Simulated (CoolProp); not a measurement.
The fluid at 298.15 K and 1.25 MPa expands adiabatically to 0.764 MPa with isentropic efficiency 1. The same conditions are run with several fluids, on thermodynamics alone (safety and materials aside).

Values from CoolProp's reference Helmholtz-energy equation of state of each fluid (CF4 (R14): Platzer 1990; ethane: Bücker 2006; oxygen: Schmidt 1985; ethylene: Smukala 2000; CHF3 (R23): Penoncello 2003). The equations of Platzer and Polt are older, rougher fits.

```csv
fluid,work (kJ/kg),final temperature (K),final density (kg/m³)
CF4 (R14),12.8,277.0,30.3
ethane,35.4,272.9,11.0
oxygen,35.3,258.9,11.5
ethylene,38.5,268.5,10.2
CHF3 (R23),15.1,272.6,25.8
```
